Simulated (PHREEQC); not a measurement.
Dissolve 0.0014 mol/kgw SrCl2 and 0.0087 mol/kgw Na2SO4 at 25 °C. Closed to the air; pH follows from the charge balance.

Computed with PHREEQC (ion-association model, phreeqc.dat).

**Question.** The ionic strength comes out as 0.0278 mol/kgw. What activity coefficients do Cl-, SO4-2, Na+, Sr+2, NaSO4- get?

**Answer.** Cl- 0.85, SO4-2 0.54, Na+ 0.86, Sr+2 0.55, NaSO4- 0.86.

Precipitation was switched off in this run. Saturation is exceeded, for instance for Celestite; the values hold only as long as no solid forms.
